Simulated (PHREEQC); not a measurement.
Part of a PHREEQC output (ion-association model, phreeqc.dat) (species under 1e-09 mol/kgw left out):

```
Initial solution 1.

-----------------------------Solution composition------------------------------

	Elements           Molality       Moles

	Ca                1.600e-02   1.600e-02
	Cl                3.235e-02   3.235e-02
	Na                4.960e-04   4.960e-04
	P                 7.300e-05   7.300e-05

----------------------------Description of solution----------------------------

                                       pH  =   7.670      Charge balance
                                       pe  =   4.000
    Specific Conductance (µS/cm,  20°C)  = 3220
                        Density (g/cm³)  =   0.99971
                               Volume (L)  =   1.00210
                        Activity of water  =   0.999
                 Ionic strength (mol/kgw)  =   4.838e-02
                       Mass of water (kg)  =   1.000e+00
                 Total alkalinity (eq/kg)  =   7.300e-05
                       Temperature (°C)  =  20.00
                  Electrical balance (eq)  =   3.037e-15
 Percent error, 100*(Cat-|An|)/(Cat+|An|)  =   0.00
                               Iterations  =   7
                                  Total H  = 1.110125e+02
                                  Total O  = 5.550651e+01

----------------------------Distribution of species----------------------------

                                               Log       Log       Log    mole V
   Species          Molality    Activity  Molality  Activity     Gamma  cm³/mol

   OH-             3.921e-07   3.196e-07    -6.407    -6.495    -0.089     -4.11
   H+              2.500e-08   2.140e-08    -7.602    -7.670    -0.067      0.00
   H2O             5.551e+01   9.992e-01     1.744    -0.000     0.000     18.05
Ca            1.600e-02
   Ca+2            1.595e-02   7.652e-03    -1.797    -2.116    -0.319    -17.71
   CaHPO4          4.014e-05   4.059e-05    -4.396    -4.392     0.005     (0)
   CaPO4-          4.903e-06   4.078e-06    -5.310    -5.390    -0.080     (0)
   CaH2PO4+        8.056e-07   6.699e-07    -6.094    -6.174    -0.080     (0)
   CaOH+           7.191e-08   5.929e-08    -7.143    -7.227    -0.084     (0)
Cl            3.235e-02
   Cl-             3.235e-02   2.646e-02    -1.490    -1.577    -0.087     18.08
Na            4.960e-04
   Na+             4.960e-04   4.107e-04    -3.305    -3.387    -0.082     -1.49
   NaHPO4-         1.025e-08   8.520e-09    -7.989    -8.070    -0.080     36.88
P             7.300e-05
   CaHPO4          4.014e-05   4.059e-05    -4.396    -4.392     0.005     (0)
   HPO4-2          2.260e-05   1.064e-05    -4.646    -4.973    -0.327      7.53
   CaPO4-          4.903e-06   4.078e-06    -5.310    -5.390    -0.080     (0)
   H2PO4-          4.538e-06   3.774e-06    -5.343    -5.423    -0.080     33.54
   CaH2PO4+        8.056e-07   6.699e-07    -6.094    -6.174    -0.080     (0)
   NaHPO4-         1.025e-08   8.520e-09    -7.989    -8.070    -0.080     36.88
   PO4-3           1.212e-09   2.025e-10    -8.916    -9.694    -0.777    -21.33

------------------------------Saturation indices-------------------------------

  Phase               SI** log IAP   log K(293 K,   1 atm)

  H2(g)           -23.38    -26.47   -3.09  H2
  H2O(g)           -1.63     -0.00    1.63  H2O
  Halite           -6.53     -4.96    1.57  NaCl
  Hydroxyapatite    8.15      5.18   -2.97  Ca5(PO4)3OH
  O2(g)           -38.23    -41.09   -2.85  O2

**For a gas, SI = log10(fugacity). Fugacity = pressure * phi / 1 atm.
  For ideal gases, phi = 1.
```

Task: What share of the P does its main species hold, and what mean charge does dissolved P carry?

Result: CaHPO4 holds 55 % of the P; over all its species the charge per P is -0.74.

No solid was allowed to form. The solution is supersaturated, for example in Hydroxyapatite, so a real one may precipitate; this is no full list. Rows of some solids may be left out of the saturation table. The pe isn't typed and stays at its default of 4, so the indices of metals, sulfur and redox gases mean little.
